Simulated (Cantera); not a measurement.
Adiabatic ignition

An adiabatic, constant-volume homogeneous reactor starts with C2H4 : O2 : N2 = 1 : 5.66 : 21.3 (molar parts), equivalence ratio 0.53, at 1550 K and 1.09 atm.

Model: GRI-Mech 3.0 (53 species, 325 reactions), integrated in Cantera. GRI-Mech 3.0 was tuned for natural gas; its chemistry of ethylene as a main component is partial and can be far from experiment.

```tsv
t (s)	T (K)	P (bar)	x C2H4	x O2	x HCO	x CH2O	x CH2CO	x C2H6
8.00e-6	1550	1.10	0.0358	0.202	1.26e-8	1.59e-7	4.95e-7	2.30e-12
1.74e-5	1550	1.10	0.0356	0.202	1.69e-6	2.38e-5	6.98e-5	4.63e-8
3.80e-5	2335	1.73	<1e-12	0.0996	4.84e-8	7.16e-11	8.28e-11	<1e-12
8.28e-5	2565	1.88	<1e-12	0.0940	1.78e-8	4.00e-11	<1e-12	<1e-12
0.000180	2719	1.97	<1e-12	0.0935	8.35e-9	3.07e-11	<1e-12	<1e-12
0.000393	2741	1.98	<1e-12	0.0921	7.26e-9	2.93e-11	<1e-12	<1e-12
0.000857	2734	1.98	<1e-12	0.0898	6.98e-9	2.86e-11	<1e-12	<1e-12
0.00187	2726	1.97	<1e-12	0.0870	6.65e-9	2.76e-11	<1e-12	<1e-12
0.00407	2720	1.97	<1e-12	0.0851	6.44e-9	2.70e-11	<1e-12	<1e-12
0.00887	2719	1.96	<1e-12	0.0847	6.40e-9	2.69e-11	<1e-12	<1e-12
0.0193	2719	1.96	<1e-12	0.0847	6.40e-9	2.69e-11	<1e-12	<1e-12
0.0421	2719	1.96	<1e-12	0.0847	6.40e-9	2.69e-11	<1e-12	<1e-12
0.0918	2719	1.96	<1e-12	0.0847	6.40e-9	2.69e-11	<1e-12	<1e-12
0.200	2719	1.96	<1e-12	0.0847	6.40e-9	2.69e-11	<1e-12	<1e-12
```
x: mole fraction; the columns are a selection and need not sum to one.

```
Property                                                            Result
---------------------------------  ---------------------------------------
time of steepest temperature rise                                  29.8 µs
temperature at 0.200 s                                              2719 K
equilibrium temperature                                             2719 K
x(C2H4) at 0.200 s                   <1e-12 (gas-phase equilibrium <1e-12)
x(O2) at 0.200 s                     0.0847 (gas-phase equilibrium 0.0847)
x(HCO) at 0.200 s                  6.40e-9 (gas-phase equilibrium 6.40e-9)
```
